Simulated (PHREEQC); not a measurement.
Consider water at 75 °C with 2.4 mmol/kgw PbCl2, 1.2 mmol/kgw HNO3 and 13 mmol/kgw Zn(NO3)2. Closed to the air; pH follows from the charge balance.

All values are PHREEQC results (ion-association model, wateq4f.dat), not measurements.

Task: Give the saturation index SI = log(IAP/K) of Cotunnite (PbCl2), Zincite(c) (ZnO), Pb(OH)2 (Pb(OH)2), before anything precipitates. Which could form?

Result: Cotunnite -3.92; Zincite(c) -5.09; Pb(OH)2 -3.81. All of them are undersaturated. (pH 2.99.)

Away from 25 °C the constants follow the database's enthalpies or fits; those with neither stay at their 25 °C values.

A positive SI says that a solid can form, not how fast.
